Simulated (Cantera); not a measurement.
Source: NASA polynomial tables (part measured, part estimated), evaluated in Cantera. Values are per mole of reaction as written; species without (g) are pure solids or liquids, kept so even where they would boil at 1 bar. NbO: taken at fixed stoichiometry.

2 NbO + H2O2(g) → H2(g) + 2 NbO2(g), with ΔH° = 575.6 kJ and ΔS° = 349.9 J/K at 300 K.

Question: How far is the shortcut ΔG° ≈ ΔH°(300 K) − T·ΔS°(300 K) from the full temperature-dependent value at 1250, 1325, 1400, 1475, 1550, 1625, 1700, 1775 K?

Answer: 
| T (K) | shortcut (kJ) | full (kJ) | difference (kJ) | difference in log10 K |
|---|---|---|---|---|
| 1250 | 138.3 | 149.2 | -10.9 | 0.46 |
| 1325 | 112.0 | 124.7 | -12.7 | 0.50 |
| 1400 | 85.8 | 100.4 | -14.6 | 0.54 |
| 1475 | 59.6 | 76.2 | -16.6 | 0.59 |
| 1550 | 33.3 | 52.1 | -18.8 | 0.63 |
| 1625 | 7.1 | 28.2 | -21.1 | 0.68 |
| 1700 | -19.2 | 4.4 | -23.5 | 0.72 |
| 1775 | -45.4 | -19.3 | -26.1 | 0.77 |
The shortcut ignores the heat-capacity change of the reaction.
